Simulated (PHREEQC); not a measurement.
PHREEQC input (ion-association model, wateq4f.dat):

```
SOLUTION 1
  temp 25
  units mmol/kgw
  pH 7 charge
  C(4) 2
  Na 2
END
```

Output:

```
Initial solution 1.

-----------------------------Solution composition------------------------------

	Elements           Molality       Moles

	C(4)              2.000e-03   2.000e-03
	Na                2.000e-03   2.000e-03

----------------------------Description of solution----------------------------

                                       pH  =   8.271      Charge balance
                                       pe  =   4.000
                        Activity of water  =   1.000
                 Ionic strength (mol/kgw)  =   2.017e-03
                       Mass of water (kg)  =   1.000e+00
                 Total alkalinity (eq/kg)  =   2.000e-03
                       Total CO2 (mol/kg)  =   2.000e-03
                       Temperature (°C)  =  25.00
                  Electrical balance (eq)  =   3.433e-15
 Percent error, 100*(Cat-|An|)/(Cat+|An|)  =   0.00
                               Iterations  =   6
                                  Total H  = 1.110144e+02
                                  Total O  = 5.551220e+01

----------------------------Distribution of species----------------------------

                                               Log       Log       Log    mole V
   Species          Molality    Activity  Molality  Activity     Gamma  cm³/mol

   OH-             1.966e-06   1.870e-06    -5.706    -5.728    -0.022     (0)
   H+              5.608e-09   5.353e-09    -8.251    -8.271    -0.020      0.00
   H2O             5.551e+01   9.999e-01     1.744    -0.000     0.000     18.07
C(4)          2.000e-03
   HCO3-           1.955e-03   1.862e-03    -2.709    -2.730    -0.021     (0)
   CO2             2.240e-05   2.241e-05    -4.650    -4.650     0.000     (0)
   CO3-2           1.983e-05   1.631e-05    -4.703    -4.787    -0.085     (0)
   NaHCO3          1.990e-06   1.990e-06    -5.701    -5.701     0.000     (0)
   NaCO3-          6.064e-07   5.774e-07    -6.217    -6.238    -0.021     (0)
H(0)          4.055e-28
   H2              2.028e-28   2.029e-28   -27.693   -27.693     0.000     (0)
Na            2.000e-03
   Na+             1.997e-03   1.901e-03    -2.700    -2.721    -0.021     (0)
   NaHCO3          1.990e-06   1.990e-06    -5.701    -5.701     0.000     (0)
   NaCO3-          6.064e-07   5.774e-07    -6.217    -6.238    -0.021     (0)
O(0)          2.025e-37
   O2              1.012e-37   1.013e-37   -36.995   -36.994     0.000     (0)

------------------------------Saturation indices-------------------------------

  Phase               SI** log IAP   log K(298 K,   1 atm)

  CO2(g)           -3.18     -4.65   -1.47  CO2
  H2(g)           -24.54    -27.69   -3.15  H2
  H2O(g)           -1.51     -0.00    1.51  H2O
  Nahcolite        -4.90     -5.45   -0.55  NaHCO3
  Natron           -8.92    -10.23   -1.31  Na2CO3:10H2O
  O2(g)           -34.10    -36.99   -2.89  O2
  Thermonatrite   -10.35    -10.23    0.12  Na2CO3:H2O
  Trona           -14.89    -15.68   -0.80  NaHCO3:Na2CO3:2H2O

**For a gas, SI = log10(fugacity). Fugacity = pressure * phi / 1 atm.
  For ideal gases, phi = 1.
```

This is a speciation only: nothing precipitates in the calculation. Rows of some solids may be left out of the saturation table. The pe isn't typed and stays at its default of 4, so the indices of metals, sulfur and redox gases mean little.
